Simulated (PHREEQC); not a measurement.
**Metal-bearing waste water: an equilibrium model**

Dissolve 0.022 mol/kgw Pb(NO3)2, 0.0052 mol/kgw ZnCl2, 0.00063 mol/kgw HCl, 0.00045 mol/kgw NaCl and 0.00041 mol/kgw CO2 at 20 °C. Closed to the air; pH follows from the charge balance.

Computed with PHREEQC (ion-association model, phreeqc.dat).

Give the saturation index SI = log(IAP/K) of Pb(OH)2 (Pb(OH)2), Cerussite (PbCO3), before anything precipitates. Which could form?

Pb(OH)2 -3.96; Cerussite -2.58. All of them are undersaturated. (pH 3.27.)

A positive SI says that a solid can form, not how fast.
